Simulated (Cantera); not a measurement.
Predominance diagram of Cu at 1002 °C against the partial pressures of O2 and F2 (log10, bar). Standard-state values (1 bar) from the NASA 1993 polynomials, evaluated with Cantera. Candidates: Cu(s), CuF2(l), CuO(s), Cu2O(s). Only these pure phases compete in this equilibrium. 

```
log p(F2) \ log p(O2)
        columns: -30, -27.9, -25.7, -23.6, -21.4, -19.3, -17.1, -15, -12.9, -10.7, -8.6, -6.4, -4.3, -2.1, 0
      0  A A A A A A A A A A A A A A A
   -1.3  A A A A A A A A A A A A A A A
   -2.6  A A A A A A A A A A A A A A A
   -3.9  A A A A A A A A A A A A A A A
   -5.2  A A A A A A A A A A A A A A A
   -6.5  A A A A A A A A A A A A A A A
   -7.8  A A A A A A A A A A A A A A A
   -9.2  A A A A A A A A A A A A A A A
  -10.5  A A A A A A A A A A A A A A A
  -11.8  A A A A A A A A A A A A A A A
  -13.1  A A A A A A A A A A A A A A B
  -14.4  A A A A A A A A A A A A C C B
  -15.7  D D D D D D D D D D D D C C B
    -17  D D D D D D D D D D D D C C B
```

A: CuF2(l); B: CuO(s); C: Cu2O(s); D: Cu(s).
